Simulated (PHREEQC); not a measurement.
PHREEQC input (ion-association model, wateq4f.dat):

```
SOLUTION_MASTER_SPECIES
  Tma  Tma+  0  Tma  74.145  # tetramethylammonium, taken as a free cation
SOLUTION_SPECIES
  Tma+ = Tma+
    -log_k 0
    -gamma 4.0 0
SOLUTION 1
  temp 20
  units mmol/kgw
  pH 7 charge
  Cs 0.54
  Cl 0.76
  Tma 0.76
END
```

Output (species under 1e-10 mol/kgw left out):

```
Initial solution 1.

-----------------------------Solution composition------------------------------

	Elements           Molality       Moles

	Cl                7.600e-04   7.600e-04
	Cs                5.400e-04   5.400e-04
	Tma               7.600e-04   7.600e-04

----------------------------Description of solution----------------------------

                                       pH  =  10.883      Charge balance
                                       pe  =   4.000
                        Activity of water  =   1.000
                 Ionic strength (mol/kgw)  =   1.300e-03
                       Mass of water (kg)  =   1.000e+00
                 Total alkalinity (eq/kg)  =   5.400e-04
                       Temperature (°C)  =  20.00
                  Electrical balance (eq)  =  -7.002e-14
 Percent error, 100*(Cat-|An|)/(Cat+|An|)  =  -0.00
                               Iterations  =   9
                                  Total H  = 1.110130e+02
                                  Total O  = 5.550676e+01

----------------------------Distribution of species----------------------------

                                               Log       Log       Log    mole V
   Species          Molality    Activity  Molality  Activity     Gamma  cm³/mol

   OH-             5.400e-04   5.187e-04    -3.268    -3.285    -0.018     (0)
   H2O             5.551e+01   1.000e+00     1.744    -0.000     0.000     18.05
Cl            7.600e-04
   Cl-             7.600e-04   7.300e-04    -3.119    -3.137    -0.017     (0)
Cs            5.400e-04
   Cs+             5.400e-04   5.188e-04    -3.268    -3.285    -0.017     (0)
Tma           7.600e-04
   Tma+            7.600e-04   7.301e-04    -3.119    -3.137    -0.017     (0)

------------------------------Saturation indices-------------------------------

  Phase               SI** log IAP   log K(293 K,   1 atm)

  H2(g)           -29.77    -32.89   -3.13  H2
  H2O(g)           -1.64     -0.00    1.64  H2O
  O2(g)           -25.38    -28.23   -2.85  O2

**For a gas, SI = log10(fugacity). Fugacity = pressure * phi / 1 atm.
  For ideal gases, phi = 1.
```

This is a speciation only: nothing precipitates in the calculation. Complexes and solids missing from the database can't appear. (CH3)4N+ isn't in the database: it is added as a free cation with an ion size of 4 Å. Rows of some solids may be left out of the saturation table. The pe isn't typed and stays at its default of 4, so the indices of metals, sulfur and redox gases mean little.
